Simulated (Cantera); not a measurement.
Standard-state values (1 bar) from the NASA 1993 polynomials, evaluated with Cantera. Values are per mole of reaction as written; species without (g) are pure solids or liquids, kept so even where they would boil at 1 bar.

SrCl₂ + 2 F(g) → Cl₂(g) + SrF₂

```tsv
T (K)	ΔH° (kJ)	ΔS° (J/K)	ΔG° (kJ)	log10 K	condensed phases
300	-547.3	-127.0	-509.2	88.66	SrCl₂(s), SrF₂(s)
1698	?	?	?	?	SrCl₂(l), SrF₂(s)
1773	?	?	?	?	SrCl₂(l), SrF₂(l)
1848	?	?	?	?	SrCl₂(l), SrF₂(l)
1923	-548.5	-148.4	-263.1	7.15	SrCl₂(l), SrF₂(l)
1998	?	?	?	?	SrCl₂(l), SrF₂(l)
2073	-549.8	-149.1	-240.7	6.07	SrCl₂(l), SrF₂(l)
2148	-550.5	-149.4	-229.6	5.58	SrCl₂(l), SrF₂(l)
```

Q: Fill in the missing entries.

A: 
- 1698, ΔH° (kJ): -577.1
- 1698, ΔS° (J/K): -164.8
- 1698, ΔG° (kJ): -297.2
- 1698, log10 K: 9.14
- 1773, ΔH° (kJ): -547.1
- 1773, ΔS° (J/K): -147.7
- 1773, ΔG° (kJ): -285.3
- 1773, log10 K: 8.40
- 1848, ΔH° (kJ): -547.8
- 1848, ΔS° (J/K): -148.1
- 1848, ΔG° (kJ): -274.2
- 1848, log10 K: 7.75
- 1998, ΔH° (kJ): -549.2
- 1998, ΔS° (J/K): -148.8
- 1998, ΔG° (kJ): -251.9
- 1998, log10 K: 6.59
